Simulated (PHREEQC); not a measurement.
Part of a PHREEQC output (ion-association model, phreeqc.dat) (species under 1e-09 mol/kgw left out):

```
Initial solution 1.

-----------------------------Solution composition------------------------------

	Elements           Molality       Moles

	Al                9.300e-05   9.300e-05
	Br                5.700e-03   5.700e-03
	Cl                7.879e-03   7.879e-03
	Cu(2)             3.800e-03   3.800e-03

----------------------------Description of solution----------------------------

                                       pH  =   2.292      Charge balance
                                       pe  =   4.000
    Specific Conductance (µS/cm,  25°C)  = 3123
                        Density (g/cm³)  =   1.00228
                               Volume (L)  =   0.99871
                        Activity of water  =   1.000
                 Ionic strength (mol/kgw)  =   1.756e-02
                       Mass of water (kg)  =   1.000e+00
                 Total alkalinity (eq/kg)  =  -5.700e-03
                       Temperature (°C)  =  25.00
                           Pressure (atm)  = 100.00
                  Electrical balance (eq)  =   4.412e-19
 Percent error, 100*(Cat-|An|)/(Cat+|An|)  =   0.00
                               Iterations  =  13
                                  Total H  = 1.110181e+02
                                  Total O  = 5.550622e+01

----------------------------Distribution of species----------------------------

                                               Log       Log       Log    mole V
   Species          Molality    Activity  Molality  Activity     Gamma  cm³/mol

   H+              5.700e-03   5.100e-03    -2.244    -2.292    -0.048      0.00
   H2O             5.551e+01   9.996e-01     1.744    -0.000     0.000     17.99
Al            9.300e-05
   Al+3            9.289e-05   3.412e-05    -4.032    -4.467    -0.435    -40.37
   AlOH+2          1.115e-07   6.754e-08    -6.953    -7.170    -0.218    -26.50
Br            5.700e-03
   Br-             5.700e-03   4.970e-03    -2.244    -2.304    -0.059     24.83
Cl            7.879e-03
   Cl-             7.832e-03   6.856e-03    -2.106    -2.164    -0.058     18.23
   CuCl+           4.683e-05   4.104e-05    -4.329    -4.387    -0.057      0.73
   CuCl2           1.433e-07   1.439e-07    -6.844    -6.842     0.002     31.02
Cu(2)         3.800e-03
   Cu+2            3.753e-03   2.296e-03    -2.426    -2.639    -0.213    -25.41
   CuCl+           4.683e-05   4.104e-05    -4.329    -4.387    -0.057      0.73
   CuCl2           1.433e-07   1.439e-07    -6.844    -6.842     0.002     31.02
   CuOH+           4.984e-09   4.368e-09    -8.302    -8.360    -0.057     (0)

------------------------------Saturation indices-------------------------------

  Phase               SI** log IAP   log K(298 K, 100 atm)

  Al(OH)3(a)       -8.37      2.41   10.78  Al(OH)3
  Gibbsite         -5.73      2.41    8.14  Al(OH)3
  H2(g)           -12.63    -15.79   -3.15  H2
  H2O(g)           -1.47     -0.00    1.47  H2O
  O2(g)           -57.95    -60.90   -2.95  O2

**For a gas, SI = log10(fugacity). Fugacity = pressure * phi / 1 atm.
  For ideal gases, phi = 1.
```

Q: What share of the Cu does its main species hold, and what mean charge does dissolved Cu carry?

A: Cu+2 holds 99 % of the Cu; over all its species the charge per Cu is 1.99.

No solid was allowed to form. Complexes and solids missing from the database can't appear. Under pressure, the constants of complexes without a molar volume in the database are unreliable. Rows of some solids may be left out of the saturation table. The pe isn't typed and stays at its default of 4, so the indices of metals, sulfur and redox gases mean little. Solids without a molar volume get a wrong pressure term in the table.
